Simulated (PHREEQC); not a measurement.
PHREEQC input (ion-association model, phreeqc.dat):

```
SOLUTION 1
  temp 72
  units mol/kgw
  pH 7 charge
  C(4) 0.051
  K 0.051
  S(6) 0.016
  Na 0.032
END
```

Output (species under 1e-08 mol/kgw left out):

```
Initial solution 1.

-----------------------------Solution composition------------------------------

	Elements           Molality       Moles

	C(4)              5.100e-02   5.100e-02
	K                 5.100e-02   5.100e-02
	Na                3.200e-02   3.200e-02
	S(6)              1.600e-02   1.600e-02

----------------------------Description of solution----------------------------

                                       pH  =   7.788      Charge balance
                                       pe  =   4.000
    Specific Conductance (µS/cm,  72°C)  = 16807
                        Density (g/cm³)  =   0.98175
                               Volume (L)  =   1.02608
                        Activity of water  =   0.998
                 Ionic strength (mol/kgw)  =   9.090e-02
                       Mass of water (kg)  =   1.000e+00
                 Total alkalinity (eq/kg)  =   5.100e-02
                       Total CO2 (mol/kg)  =   5.100e-02
                       Temperature (°C)  =  72.00
                  Electrical balance (eq)  =   2.324e-12
 Percent error, 100*(Cat-|An|)/(Cat+|An|)  =   0.00
                               Iterations  =   6
                                  Total H  = 1.110610e+02
                                  Total O  = 5.572200e+01

----------------------------Distribution of species----------------------------

                                               Log       Log       Log    mole V
   Species          Molality    Activity  Molality  Activity     Gamma  cm³/mol

   OH-             1.453e-05   1.090e-05    -4.838    -4.962    -0.125     -3.82
   H+              1.996e-08   1.629e-08    -7.700    -7.788    -0.088      0.00
   H2O             5.551e+01   9.975e-01     1.744    -0.001     0.000     18.45
C(4)          5.100e-02
   HCO3-           4.817e-02   3.746e-02    -1.317    -1.426    -0.109     26.22
   CO2             1.233e-03   1.259e-03    -2.909    -2.900     0.009     36.89
   NaCO3-          7.491e-04   5.754e-04    -3.125    -3.240    -0.115      0.37
   CO3-2           4.697e-04   1.718e-04    -3.328    -3.765    -0.437     -6.34
   NaHCO3          3.803e-04   3.884e-04    -3.420    -3.411     0.009      1.80
   (CO2)2          9.353e-08   9.551e-08    -7.029    -7.020     0.009     73.78
K             5.100e-02
   K+              4.812e-02   3.622e-02    -1.318    -1.441    -0.123     10.16
   KSO4-           2.881e-03   2.241e-03    -2.540    -2.650    -0.109     34.46
Na            3.200e-02
   Na+             3.003e-02   2.320e-02    -1.522    -1.634    -0.112      0.31
   NaSO4-          8.386e-04   6.522e-04    -3.076    -3.186    -0.109     12.93
   NaCO3-          7.491e-04   5.754e-04    -3.125    -3.240    -0.115      0.37
   NaHCO3          3.803e-04   3.884e-04    -3.420    -3.411     0.009      1.80
S(6)          1.600e-02
   SO4-2           1.228e-02   4.336e-03    -1.911    -2.363    -0.452     17.11
   KSO4-           2.881e-03   2.241e-03    -2.540    -2.650    -0.109     34.46
   NaSO4-          8.386e-04   6.522e-04    -3.076    -3.186    -0.109     12.93
   HSO4-           2.922e-08   2.244e-08    -7.534    -7.649    -0.115     41.75

------------------------------Saturation indices-------------------------------

  Phase               SI** log IAP   log K(345 K,   1 atm)

  CO2(g)           -1.04     -2.90   -1.86  CO2
  H2(g)           -23.77    -26.90   -3.13  H2
  H2O(g)           -0.48     -0.00    0.48  H2O
  O2(g)           -22.38    -25.48   -3.09  O2

**For a gas, SI = log10(fugacity). Fugacity = pressure * phi / 1 atm.
  For ideal gases, phi = 1.
```

Precipitation was switched off in this run. At this temperature some constants are extrapolated from 25 °C, and those without enthalpy data are left unchanged. Rows of some solids may be left out of the saturation table. The pe isn't typed and stays at its default of 4, so the indices of metals, sulfur and redox gases mean little. Solids whose constants lack an enthalpy keep their 25 °C log K in the table.
